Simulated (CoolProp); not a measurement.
A single-stage vapour-compression cycle with R1234yf: evaporating at 270.15 K (dew point), condensing at 317.15 K (bubble point), superheat 2 K, subcooling 2 K, compressor efficiency 0.7, no pressure losses. Each further row changes one setting.

Values from CoolProp's reference Helmholtz-energy equation of state, Lemmon 2022.

```csv
case,cooling COP,pressure ratio,discharge temperature (K),refrigerating effect (kJ/kg),volumetric capacity (kJ/m³)
as stated,2.99,3.95,325.0,105,1660
evaporating temperature 275.15 K,3.51,3.33,324.1,109,2020
condensing temperature 312.15 K,3.50,3.48,319.7,113,1780
subcooling 7 K,3.19,3.95,325.0,113,1780
superheat 12 K,3.07,3.95,334.8,115,1720
compressor efficiency 0.6,2.56,3.95,330.1,105,1660
```
